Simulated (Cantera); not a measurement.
Charge: 1 mol AlN, a varied amount of H2O, held at 12.0 mbar.

Cantera equilibrium calculation (NASA polynomials, part measured and part estimated; ideal gas, pure solids and liquids). Candidate condensed phases: Al, AlN, Al2O3, H2O; 35 gas species. Mutual solubility and eutectic melting of coexisting phases are not modelled. Condensed phases not in the tables: aluminium oxynitride. Rates play no part.

Q: What condenses at these points (T in K, n(H2O) in mol): (2148, 1.1); (1548, 0.58); (1473, 1.3); (1248, 0.76); (1773, 1.8)?

A: 
```json
[
 {"T (K)": "2148", "n(H2O) in mol": "1.1", "condensed phases": "Al2O3", "Al condensed (%)": "65.6"},
 {"T (K)": "1548", "n(H2O) in mol": "0.58", "condensed phases": "AlN + Al2O3", "Al condensed (%)": "100.0"},
 {"T (K)": "1473", "n(H2O) in mol": "1.3", "condensed phases": "AlN + Al2O3", "Al condensed (%)": "100.0"},
 {"T (K)": "1248", "n(H2O) in mol": "0.76", "condensed phases": "AlN + Al2O3", "Al condensed (%)": "100.0"},
 {"T (K)": "1773", "n(H2O) in mol": "1.8", "condensed phases": "Al2O3", "Al condensed (%)": "100.0"}
]
```
